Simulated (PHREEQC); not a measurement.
0.049 mol of Quartz (SiO2) reacts with 1 kg of water at 60 °C by the database's rate law, with 2.7 m² per mol, salt factor 1. Oxygen is held at 0.21 atm. CO2 is held at log p = -0.5 (atm). No other solid was allowed to form.

Base run: PHREEQC, ion-association model, phreeqc.dat. Each further column changes one thing. The table gives dissolved Si (mol/kgw).

```
time (s)     base  surface area ten times larger  temperature from 60 to 75 °C
--------  -------  -----------------------------  ----------------------------
500000    6.09e-8                        6.08e-7                       2.47e-7
1260000   1.53e-7                        1.53e-6                       6.22e-7
1990000   2.42e-7                        2.41e-6                       9.82e-7
3150000   3.83e-7                        3.81e-6                       1.55e-6
7920000   9.63e-7                        9.49e-6                       3.89e-6
1.99e7    2.41e-6                        2.33e-5                       9.72e-6
3.15e7    3.81e-6                        3.60e-5                       1.53e-5
5.00e7    6.03e-6                        5.51e-5                       2.40e-5
1.26e8    1.50e-5                       0.000120                       5.81e-5
3.15e8    3.60e-5                       0.000217                      0.000131
5.00e8    5.51e-5                       0.000262                      0.000190
```

At this temperature some constants are extrapolated from 25 °C, and those without enthalpy data are left unchanged.
